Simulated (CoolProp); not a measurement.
The fluid at 298.15 K and 0.186 MPa is compressed adiabatically to 0.47 MPa with isentropic efficiency 0.7. The same conditions are run with several fluids, on thermodynamics alone (safety and materials aside).

Values from CoolProp's reference Helmholtz-energy equation of state of each fluid (nitrogen: Span 2000; dry air: Lemmon 2000; R1234yf: Lemmon 2022; sulfur hexafluoride: Guder 2009). Blends and air are pseudo-pure fits.

| fluid | work (kJ/kg) | final temperature (K) | final density (kg/m³) |
|---|---|---|---|
| nitrogen | 134 | 426.9 | 3.70 |
| dry air | 130 | 426.7 | 3.83 |
| R1234yf | 28.2 | 332.1 | 21.0 |
| sulfur hexafluoride | 22.7 | 332.8 | 25.8 |
